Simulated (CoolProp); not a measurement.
The fluid at 510.75 K and 2.31 MPa expands adiabatically to 0.206 MPa with isentropic efficiency 0.7. The same conditions are run with several fluids, on thermodynamics alone (safety and materials aside).

Computed with CoolProp (reference Helmholtz-energy equation of state of each fluid (tetrahydrofuran: Fiedler 2023; acetone: Lemmon 2006; sulfur dioxide: Gao 2016; cis-2-butene: Lemmon 2005; hydrogen chloride: Thol 2018)).

### Question
Rank tetrahydrofuran, acetone, sulfur dioxide, cis-2-butene, hydrogen chloride by work (kJ/kg), highest first.

### Answer
hydrogen chloride (139), cis-2-butene (110), acetone (97.9), sulfur dioxide (85.8), tetrahydrofuran (81.9)

```csv
fluid,final temperature (K),final density (kg/m³)
tetrahydrofuran,443.2,4.14
acetone,427.4,3.48
sulfur dioxide,371.4,4.34
cis-2-butene,445.9,3.17
hydrogen chloride,327.5,2.78
```
